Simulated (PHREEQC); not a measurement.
Synthetic water in mg/kgw, 9.1 °C, pH 6.78, pe 12.7:

| constituent | mg/kgw |
|---|---|
| Na | 159 |
| K | 12.4 |
| Ca | 40.4 |
| Mg | 20.2 |
| Cl | 138 |
| S(6) as SO4 | 107 |
| Alkalinity as HCO3 | 271 |
| Br | 13.9 |
| Sr | 5.1 |
| Ba | 2.75 |

Cl is adjusted to close the charge balance.
Valence states are taken as typed.

The numbers come from PHREEQC with the ion-association model, phreeqc.dat.

No solid was allowed to form.

Problem. Order these Ba species by the share of Ba that they hold, largest first: Ba+2, BaHCO3+, BaSO4.

Solution. Ba+2 (82 %), BaSO4 (16 %), BaHCO3+ (1.3 %)

Problem. Order these Ca species by the share of Ca that they hold, largest first: CaHCO3+, Ca+2, CaSO4.

Solution. Ca+2 (92 %), CaSO4 (5.8 %), CaHCO3+ (2.3 %)

The pH is 6.78 and the ionic strength 0.0135 mol/kgw. Saturation is exceeded, for instance for Barite; the values hold only as long as no solid forms. Away from 25 °C the constants follow the database's enthalpies or fits; those with neither stay at their 25 °C values.
